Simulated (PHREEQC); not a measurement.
0.041 g of hydrous ferric oxide (600 m²/g; 0.2 weak and 0.005 strong sites per Fe, Dzombak-Morel constants, diffuse double layer) in 1 kg of water with 0.005 mol/kgw of an inert sodium salt and 0.00025 mol/kgw ZnCl2, 4.4e-07 mol/kgw ZnSO4 and 6.7e-06 mol/kgw NaAsO2, at 25 °C; the pH is set by adding NaOH or the inert anion's acid. The system is closed to oxygen. The system is closed to CO2. Nothing may precipitate in this run.

Base run: PHREEQC, ion-association model, wateq4f.dat. Each further column changes one thing. The table gives As sorbed (%).

```json
[
 {"pH": "4", "base": "90.8", "no electrostatic term (-no_edl)": "1.2", "background salt from 0.005 to 0.0005 mol/kgw": "92.9", "oxide from 0.041 to 0.21 g/kgw": "98.2", "3.8e-05 mol/kgw Na2SO4 added": "56.9"},
 {"pH": "4.38", "base": "92.3", "no electrostatic term (-no_edl)": "2.8", "background salt from 0.005 to 0.0005 mol/kgw": "93.6", "oxide from 0.041 to 0.21 g/kgw": "98.5", "3.8e-05 mol/kgw Na2SO4 added": "69.9"},
 {"pH": "4.75", "base": "93.2", "no electrostatic term (-no_edl)": "6.4", "background salt from 0.005 to 0.0005 mol/kgw": "93.9", "oxide from 0.041 to 0.21 g/kgw": "98.7", "3.8e-05 mol/kgw Na2SO4 added": "79.3"},
 {"pH": "5.5", "base": "94.1", "no electrostatic term (-no_edl)": "26.9", "background salt from 0.005 to 0.0005 mol/kgw": "94.3", "oxide from 0.041 to 0.21 g/kgw": "98.9", "3.8e-05 mol/kgw Na2SO4 added": "89.6"},
 {"pH": "5.88", "base": "94.2", "no electrostatic term (-no_edl)": "44.9", "background salt from 0.005 to 0.0005 mol/kgw": "94.3", "oxide from 0.041 to 0.21 g/kgw": "98.9", "3.8e-05 mol/kgw Na2SO4 added": "91.9"},
 {"pH": "6.25", "base": "94.2", "no electrostatic term (-no_edl)": "60.1", "background salt from 0.005 to 0.0005 mol/kgw": "94.2", "oxide from 0.041 to 0.21 g/kgw": "98.9", "3.8e-05 mol/kgw Na2SO4 added": "93.0"},
 {"pH": "6.62", "base": "93.6", "no electrostatic term (-no_edl)": "65.3", "background salt from 0.005 to 0.0005 mol/kgw": "93.6", "oxide from 0.041 to 0.21 g/kgw": "98.8", "3.8e-05 mol/kgw Na2SO4 added": "92.9"},
 {"pH": "7.38", "base": "87.5", "no electrostatic term (-no_edl)": "42.4", "background salt from 0.005 to 0.0005 mol/kgw": "87.0", "oxide from 0.041 to 0.21 g/kgw": "98.0", "3.8e-05 mol/kgw Na2SO4 added": "87.0"},
 {"pH": "7.75", "base": "79.1", "no electrostatic term (-no_edl)": "25.8", "background salt from 0.005 to 0.0005 mol/kgw": "78.1", "oxide from 0.041 to 0.21 g/kgw": "96.9", "3.8e-05 mol/kgw Na2SO4 added": "78.6"},
 {"pH": "8.12", "base": "65.3", "no electrostatic term (-no_edl)": "14.7", "background salt from 0.005 to 0.0005 mol/kgw": "64.1", "oxide from 0.041 to 0.21 g/kgw": "95.1", "3.8e-05 mol/kgw Na2SO4 added": "65.1"},
 {"pH": "8.5", "base": "49.6", "no electrostatic term (-no_edl)": "10.0", "background salt from 0.005 to 0.0005 mol/kgw": "48.9", "oxide from 0.041 to 0.21 g/kgw": "92.2", "3.8e-05 mol/kgw Na2SO4 added": "49.5"},
 {"pH": "9.25", "base": "27.2", "no electrostatic term (-no_edl)": "12.4", "background salt from 0.005 to 0.0005 mol/kgw": "27.6", "oxide from 0.041 to 0.21 g/kgw": "82.1", "3.8e-05 mol/kgw Na2SO4 added": "27.2"},
 {"pH": "9.62", "base": "17.4", "no electrostatic term (-no_edl)": "13.1", "background salt from 0.005 to 0.0005 mol/kgw": "17.9", "oxide from 0.041 to 0.21 g/kgw": "71.3", "3.8e-05 mol/kgw Na2SO4 added": "17.4"},
 {"pH": "10", "base": "9.5", "no electrostatic term (-no_edl)": "9.4", "background salt from 0.005 to 0.0005 mol/kgw": "9.8", "oxide from 0.041 to 0.21 g/kgw": "54.1", "3.8e-05 mol/kgw Na2SO4 added": "9.5"}
]
```

In at least one series the solution becomes supersaturated in solids that the run did not let form, among them Zn(OH)2-e, Zn5(OH)8Cl2.
